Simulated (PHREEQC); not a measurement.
Part of a PHREEQC output (ion-association model, wateq4f.dat) (species under 1e-09 mol/kgw left out):

```
Initial solution 1.

-----------------------------Solution composition------------------------------

	Elements           Molality       Moles

	Cl                7.600e-03   7.600e-03
	Na                7.800e-05   7.800e-05
	Ni                3.800e-03   3.800e-03
	S(6)              1.200e-01   1.200e-01
	Zn                1.200e-01   1.200e-01

----------------------------Description of solution----------------------------

                                       pH  =   5.488      Charge balance
                                       pe  =   4.000
                        Activity of water  =   0.997
                 Ionic strength (mol/kgw)  =   2.396e-01
                       Mass of water (kg)  =   1.000e+00
                 Total alkalinity (eq/kg)  =   1.595e-14
                       Temperature (°C)  =  25.00
                  Electrical balance (eq)  =   2.132e-09
 Percent error, 100*(Cat-|An|)/(Cat+|An|)  =   0.00
                               Iterations  =   7
                                  Total H  = 1.110125e+02
                                  Total O  = 5.598638e+01

----------------------------Distribution of species----------------------------

                                               Log       Log       Log    mole V
   Species          Molality    Activity  Molality  Activity     Gamma  cm³/mol

   H+              4.113e-06   3.252e-06    -5.386    -5.488    -0.102      0.00
   OH-             4.433e-09   3.069e-09    -8.353    -8.513    -0.160     (0)
   H2O             5.551e+01   9.971e-01     1.744    -0.001     0.000     18.07
Cl            7.600e-03
   Cl-             7.235e-03   5.050e-03    -2.141    -2.297    -0.156     (0)
   ZnCl+           3.490e-04   2.459e-04    -3.457    -3.609    -0.152     (0)
   NiCl+           1.189e-05   8.793e-06    -4.925    -5.056    -0.131     (0)
   ZnCl2           1.231e-06   1.301e-06    -5.910    -5.886     0.024     (0)
   ZnOHCl          8.779e-07   9.276e-07    -6.057    -6.033     0.024     (0)
   NiCl2           1.526e-07   1.612e-07    -6.817    -6.793     0.024     (0)
   ZnCl3-          1.046e-08   7.370e-09    -7.981    -8.133    -0.152     (0)
Na            7.800e-05
   Na+             7.376e-05   5.418e-05    -4.132    -4.266    -0.134     (0)
   NaSO4-          4.244e-06   3.120e-06    -5.372    -5.506    -0.134     (0)
Ni            3.800e-03
   Ni+2            2.315e-03   6.931e-04    -2.635    -3.159    -0.524     (0)
   NiSO4           1.470e-03   1.553e-03    -2.833    -2.809     0.024     (0)
   NiCl+           1.189e-05   8.793e-06    -4.925    -5.056    -0.131     (0)
   Ni(SO4)2-2      3.201e-06   9.583e-07    -5.495    -6.019    -0.524     (0)
   NiCl2           1.526e-07   1.612e-07    -6.817    -6.793     0.024     (0)
   NiOH+           3.965e-08   2.933e-08    -7.402    -7.533    -0.131     (0)
S(6)          1.200e-01
   ZnSO4           4.612e-02   4.874e-02    -1.336    -1.312     0.024     (0)
   SO4-2           4.202e-02   1.149e-02    -1.377    -1.940    -0.563     (0)
   Zn(SO4)2-2      1.521e-02   4.552e-03    -1.818    -2.342    -0.524     (0)
   NiSO4           1.470e-03   1.553e-03    -2.833    -2.809     0.024     (0)
   HSO4-           5.072e-06   3.633e-06    -5.295    -5.440    -0.145     (0)
   NaSO4-          4.244e-06   3.120e-06    -5.372    -5.506    -0.134     (0)
   Ni(SO4)2-2      3.201e-06   9.583e-07    -5.495    -6.019    -0.524     (0)
Zn            1.200e-01
   Zn+2            5.831e-02   1.809e-02    -1.234    -1.742    -0.508     (0)
   ZnSO4           4.612e-02   4.874e-02    -1.336    -1.312     0.024     (0)
   Zn(SO4)2-2      1.521e-02   4.552e-03    -1.818    -2.342    -0.524     (0)
   ZnCl+           3.490e-04   2.459e-04    -3.457    -3.609    -0.152     (0)
   ZnOH+           8.223e-06   6.082e-06    -5.085    -5.216    -0.131     (0)
   ZnCl2           1.231e-06   1.301e-06    -5.910    -5.886     0.024     (0)
   ZnOHCl          8.779e-07   9.276e-07    -6.057    -6.033     0.024     (0)
   Zn(OH)2         2.026e-08   2.141e-08    -7.693    -7.669     0.024     (0)
   ZnCl3-          1.046e-08   7.370e-09    -7.981    -8.133    -0.152     (0)

------------------------------Saturation indices-------------------------------

  Phase               SI** log IAP   log K(298 K,   1 atm)

  Bianchite        -1.92     -3.69   -1.76  ZnSO4:6H2O
  Bunsenite        -4.63      7.82   12.45  NiO
  Goslarite        -1.73     -3.69   -1.96  ZnSO4:7H2O
  H2(g)           -18.98    -22.13   -3.15  H2
  H2O(g)           -1.51     -0.00    1.51  H2O
  Halite           -8.14     -6.56    1.58  NaCl
  Mirabilite       -9.37    -10.48   -1.11  Na2SO4:10H2O
  Morenosite       -2.75     -5.11   -2.36  NiSO4:7H2O
  Ni(OH)2          -2.99      7.81   10.80  Ni(OH)2
  Ni4(OH)6SO4     -13.66     18.34   32.00  Ni4(OH)6SO4
  O2(g)           -45.24    -48.13   -2.89  O2
  Retgersite       -3.07     -5.11   -2.04  NiSO4:6H2O
  Thenardite      -10.29    -10.47   -0.18  Na2SO4
  Zincite(c)       -1.91      9.23   11.14  ZnO
  Zincosite        -6.69     -3.68    3.01  ZnSO4
  Zn(OH)2-a        -3.22      9.23   12.45  Zn(OH)2
  Zn(OH)2-b        -2.52      9.23   11.75  Zn(OH)2
  Zn(OH)2-c        -2.97      9.23   12.20  Zn(OH)2
  Zn(OH)2-e        -2.27      9.23   11.50  Zn(OH)2
  Zn(OH)2-g        -2.48      9.23   11.71  Zn(OH)2
  Zn2(OH)2SO4      -1.95      5.55    7.50  Zn2(OH)2SO4
  Zn2(OH)3Cl       -4.52     10.68   15.20  Zn2(OH)3Cl
  Zn3O(SO4)2      -17.15      1.87   19.02  ZnO:2ZnSO4
  Zn4(OH)6SO4      -4.39     24.01   28.40  Zn4(OH)6SO4
  Zn5(OH)8Cl2      -7.91     30.59   38.50  Zn5(OH)8Cl2
  ZnCl2           -13.37     -6.34    7.03  ZnCl2
  ZnMetal         -35.50     -9.74   25.76  Zn
  ZnO(a)           -2.08      9.23   11.31  ZnO
  ZnSO4:H2O        -3.11     -3.68   -0.57  ZnSO4:H2O

**For a gas, SI = log10(fugacity). Fugacity = pressure * phi / 1 atm.
  For ideal gases, phi = 1.
```

### Question
What share of the Ni does its main species hold, and what mean charge does dissolved Ni carry?

### Answer
Ni+2 holds 61 % of the Ni; over all its species the charge per Ni is 1.22.

Precipitation was switched off in this run. Rows of some solids may be left out of the saturation table. The pe isn't typed and stays at its default of 4, so the indices of metals, sulfur and redox gases mean little.
